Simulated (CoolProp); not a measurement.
The fluid at 322.77 K and 0.336 MPa is compressed adiabatically to 2.3 MPa with isentropic efficiency 0.7. The same conditions are run with several fluids, on thermodynamics alone (safety and materials aside).

Model: reference Helmholtz-energy equation of state of each fluid (sulfur dioxide: Gao 2016; methane: Setzmann 1991; CF3OCH3 (HFE-143m): Akasaka 2012; R143a: Lemmon and Jacobsen 2000; R227EA: Lemmon 2016), in CoolProp.

Q: Rank sulfur dioxide, methane, CF3OCH3 (HFE-143m), R143a, R227EA by work (kJ/kg), highest first.

A: methane (567), sulfur dioxide (133), R143a (89.0), CF3OCH3 (HFE-143m) (70.4), R227EA (38.4)

```json
[
 {"fluid": "sulfur dioxide", "final temperature (K)": "524.7", "final density (kg/m³)": "35.6"},
 {"fluid": "methane", "final temperature (K)": "538.2", "final density (kg/m³)": "8.23"},
 {"fluid": "CF3OCH3 (HFE-143m)", "final temperature (K)": "409.2", "final density (kg/m³)": "84.0"},
 {"fluid": "R143a", "final temperature (K)": "419.0", "final density (kg/m³)": "63.0"},
 {"fluid": "R227EA", "final temperature (K)": "386.2", "final density (kg/m³)": "174"}
]
```
